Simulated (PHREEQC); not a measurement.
Leach liquor (model solution)

Make-up at 19 °C: 0.0051 mol/kgw H2SO4 and 0.0035 mol/kgw Al2(SO4)3. Closed to the air; pH follows from the charge balance.

All values are PHREEQC results (ion-association model, wateq4f.dat), not measurements.

Q: Give the saturation index SI = log(IAP/K) of Boehmite (AlOOH), Gibbsite (Al(OH)3), before anything precipitates. Which could form?

A: Boehmite -5.89; Gibbsite -5.34. All of them are undersaturated. (pH 2.17.)
